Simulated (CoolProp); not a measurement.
The fluid at 244.02 K and 0.118 MPa flows at 12 m/s in a round tube of 25 mm bore and 0.25 µm roughness, fully developed (64/Re and Nu = 3.66 if laminar; Colebrook and Gnielinski if turbulent). The same conditions are run with several fluids, on thermodynamics alone (safety and materials aside).

The numbers come from the reference Helmholtz-energy equation of state of each fluid (R143a: Lemmon and Jacobsen 2000; R507A: Lemmon 2003; propylene: Lemmon 2013; CHF3 (R23): Penoncello 2003; R410A: Lemmon 2003) in CoolProp. Blends and air are pseudo-pure fits.

| fluid | Reynolds number | Darcy friction factor | pressure drop (Pa/m) | heat-transfer coefficient (W/(m² K)) | mass flow (kg/h) |
|---|---|---|---|---|---|
| R143a | 168000 | 0.0163 | 239 | 119 | 108 |
| R507A | … | … | 276 | 123 | 127 |
| propylene | 110000 | 0.0177 | 129 | … | 53.6 |
| CHF3 (R23) | 102000 | 0.0180 | 215 | 82.8 | 88.0 |
| R410A | 127000 | 0.0172 | … | 92.9 | 92.7 |

Task: Complete the blanks.

Result: 
- R507A, Reynolds number: 183000
- R507A, Darcy friction factor: 0.0160
- propylene, heat-transfer coefficient (W/(m² K)): 101
- R410A, pressure drop (Pa/m): 216

Transport values come from each fluid's own correlations; those of R143a, propylene are estimates that may be off by 10 % or more.
